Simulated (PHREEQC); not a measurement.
PHREEQC input (ion-association model, phreeqc.dat):

```
SOLUTION_MASTER_SPECIES
  Tma  Tma+  0  Tma  74.145  # tetramethylammonium, taken as a free cation
SOLUTION_SPECIES
  Tma+ = Tma+
    -log_k 0
    -gamma 4.0 0
SOLUTION 1
  temp 50
  units mol/kgw
  pH 7 charge
  F 0.0682
  Tma 0.0002
  C(4) 1 CO2(g) -3.4
END
```

Output (species under 1e-10 mol/kgw left out):

```
Initial solution 1.

-----------------------------Solution composition------------------------------

	Elements           Molality       Moles

	C(4)              7.737e-06   7.737e-06  Equilibrium with CO2(g)
	F                 6.820e-02   6.820e-02
	Tma               2.000e-04   2.000e-04

----------------------------Description of solution----------------------------

                                       pH  =   2.253      Charge balance
                                       pe  =   4.000
    Specific Conductance (µS/cm,  50°C)  = 3656
                        Density (g/cm³)  =   0.98858
                               Volume (L)  =   1.01295
                        Activity of water  =   0.999
                 Ionic strength (mol/kgw)  =   6.245e-03
                       Mass of water (kg)  =   1.000e+00
                 Total alkalinity (eq/kg)  =  -6.800e-02
                       Total CO2 (mol/kg)  =   7.737e-06
                       Temperature (°C)  =  50.00
                  Electrical balance (eq)  =  -3.326e-13
 Percent error, 100*(Cat-|An|)/(Cat+|An|)  =  -0.00
                               Iterations  =  17
                                  Total H  = 1.110804e+02
                                  Total O  = 5.550623e+01

----------------------------Distribution of species----------------------------

                                               Log       Log       Log    mole V
   Species          Molality    Activity  Molality  Activity     Gamma  cm³/mol

   H+              6.045e-03   5.588e-03    -2.219    -2.253    -0.034      0.00
   H2O             5.551e+01   9.988e-01     1.744    -0.001     0.000     18.23
C(4)          7.737e-06
   CO2             7.737e-06   7.748e-06    -5.111    -5.111     0.001     35.66
   HCO3-           7.809e-10   7.171e-10    -9.107    -9.144    -0.037     25.77
F             6.820e-02
   HF              6.065e-02   6.074e-02    -1.217    -1.217     0.001     13.33
   F-              4.944e-03   4.523e-03    -2.306    -2.345    -0.039     -1.46
   HF2-            1.301e-03   1.191e-03    -2.886    -2.924    -0.038     22.67
Tma           2.000e-04
   Tma+            2.000e-04   1.831e-04    -3.699    -3.737    -0.038     (0)

------------------------------Saturation indices-------------------------------

  Phase               SI** log IAP   log K(323 K,   1 atm)

  CO2(g)           -3.40     -5.11   -1.71  CO2	 Pressure   0.0 atm, phi 1.000
  H2(g)           -12.62    -15.76   -3.14  H2
  H2O(g)           -0.92     -0.00    0.92  H2O
  O2(g)           -50.40    -53.43   -3.03  O2

**For a gas, SI = log10(fugacity). Fugacity = pressure * phi / 1 atm.
  For ideal gases, phi = 1.
```

Precipitation was switched off in this run. (CH3)4N+ isn't in the database: it is added as a free cation with an ion size of 4 Å. Constants without temperature data keep their 25 °C values here. Rows of some solids may be left out of the saturation table. The pe isn't typed and stays at its default of 4, so the indices of metals, sulfur and redox gases mean little. The printed conductance leaves out ions that have no diffusion coefficient in the database. Solids whose constants lack an enthalpy keep their 25 °C log K in the table.
